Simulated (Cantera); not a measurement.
Input: 1 mol CHF3, 1.6 mol HCl, 7.5 mol H2, equilibrated at 24000 Pa.

Cantera equilibrium calculation (NASA polynomials, part measured and part estimated; ideal gas, pure solids and liquids). Candidate condensed phases: C, C6H6, C7H8, C8H18; 118 gas species. Rates play no part. All values below are at 1225 K.

Base state: H2 0.584, HF 0.271, HCl 0.144, CH4 0.00108 (mole fractions); condensed: C(graphite).

### Question
What changes in the equilibrium state with this change: H2 from 7.5 to 0.6 mol?

### Answer
```csv
species,before,after
HF,0.271,0.588
HCl,0.144,0.350
CF4,<1e-9,0.0372
H2,0.584,1.14e-8
Cl2,<1e-9,0.0208
CClF3,<1e-9,0.00133
CH4,0.00108,<1e-9
CCl2F2,<1e-9,4.83e-5
"C(graphite), mol",0.988,0.844
```
Gases not in the tables: C2F6 and larger saturated fluorocarbons.
